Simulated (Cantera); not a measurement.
A closed system holds: 1 mol FeS₂, a varied amount of O₂, 5.8 mol CO₂, at 42.0 mbar.

Equilibrium computed with Cantera from the NASA thermochemical tables; the gas is ideal and each condensed phase is pure. Candidate condensed phases: C, Fe, Fe(CO)₅, FeO, FeS, FeSO₄, FeS₂, Fe₂O₃, Fe₂(SO₄)₃, Fe₃O₄, S; 25 gas species. Metal and sulfide melt together well below either melting point, which pure phases cannot show. Mutual solubility and eutectic melting of coexisting phases are not modelled. The tables' stoichiometric FeO is somewhat more stable than real wüstite, so its field is too wide. FeO, FeS: taken at fixed stoichiometry. The numbers say what is thermodynamically allowed, not how fast it happens.

Question: What condenses at these points (T in K, n(O₂) in mol): (850, 0.87); (1450, 1.3); (1900, 1.1); (850, 0.19); (1600, 2.4); (1150, 0.19); (1750, 0.19); (1150, 0.87)?

Answer: 
```json
[
 {"T (K)": "850", "n(O₂) in mol": "0.87", "condensed phases": "FeS", "Fe condensed (%)": "100.0"},
 {"T (K)": "1450", "n(O₂) in mol": "1.3", "condensed phases": "FeO", "Fe condensed (%)": "100.0"},
 {"T (K)": "1900", "n(O₂) in mol": "1.1", "condensed phases": "FeO", "Fe condensed (%)": "99.8"},
 {"T (K)": "850", "n(O₂) in mol": "0.19", "condensed phases": "FeS + FeS₂", "Fe condensed (%)": "100.0"},
 {"T (K)": "1600", "n(O₂) in mol": "2.4", "condensed phases": "FeO + Fe₃O₄", "Fe condensed (%)": "100.0"},
 {"T (K)": "1150", "n(O₂) in mol": "0.19", "condensed phases": "FeS", "Fe condensed (%)": "100.0"},
 {"T (K)": "1750", "n(O₂) in mol": "0.19", "condensed phases": "FeO", "Fe condensed (%)": "100.0"},
 {"T (K)": "1150", "n(O₂) in mol": "0.87", "condensed phases": "FeS + Fe₃O₄", "Fe condensed (%)": "100.0"}
]
```
